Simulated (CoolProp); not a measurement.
CHF3 (R23) at 306.21 K and 0.221 MPa is throttled through a valve to 0.0899 MPa with no heat exchange. Each further row changes one setting.

Computed with CoolProp (reference Helmholtz-energy equation of state, Penoncello 2003).

```csv
case,temperature change (K),final density (kg/m³)
as stated,-1.6,2.50
outlet pressure 0.027 MPa,-2.3,0.750
outlet pressure 0.117 MPa,-1.2,3.26
```
